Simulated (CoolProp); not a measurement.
A single-stage vapour-compression cycle with the fluid: evaporating at 306.15 K (dew point), condensing at 348.15 K (bubble point), superheat 0 K, subcooling 2 K, compressor efficiency 0.85, no pressure losses. The same conditions are run with several fluids, on thermodynamics alone (safety and materials aside).

Computed with CoolProp (reference Helmholtz-energy equation of state of each fluid (R123: Younglove 1994; acetone: Lemmon 2006; R1336mzz(E): Akasaka 2023; R11: Jacobsen 1992; vinyl chloride: Thol 2022; 1,2-dichloroethane: Thol 2015)).

```
fluid               cooling COP  pressure ratio  discharge temperature (K)  refrigerating effect (kJ/kg)  volumetric capacity (kJ/m³)
------------------  -----------  --------------  -------------------------  ----------------------------  ---------------------------
R123                       5.24             ___                      348.2                           126                          967
acetone                    5.58            4.33                      366.7                           437                          442
R1336mzz(E)                4.63             ___                      348.1                          88.1                         1590
R11                        5.42            3.33                      356.0                           ___                         1110
vinyl chloride             5.28            2.80                      369.2                           250                         3360
1,2-dichloroethane         5.66            5.06                      368.7                           297                          177
```

Task: Fill in the missing entries.

Result: 
- R123, pressure ratio: 3.53
- R1336mzz(E), pressure ratio: 3.31
- R11, refrigerating effect (kJ/kg): 141

The compression ends wet for: R123; R1336mzz(E).
